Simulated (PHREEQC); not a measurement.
Synthetic water in mg/L, 12 °C, pH 6.6, pe -1.8: Na 2570; K 262; Ca 343; Mg 487; Cl 5570; S(6) as SO4 652; Alkalinity as HCO3 0.617; Sr 247; Ba 2.75.

Valence states are taken as typed.

Computed with PHREEQC (ion-association model, phreeqc.dat).

The ionic strength comes out as 0.207 mol/kgw. What activity coefficients do HCO3-, KSO4-, NaSO4-, Cl-, SO4-2 get?

HCO3- 0.75, KSO4- 0.75, NaSO4- 0.75, Cl- 0.72, SO4-2 0.30.

This is a speciation only: nothing precipitates in the calculation. Examples of supersaturated solids here: Barite, Celestite. Others may be too. At this temperature some constants are extrapolated from 25 °C, and those without enthalpy data are left unchanged.
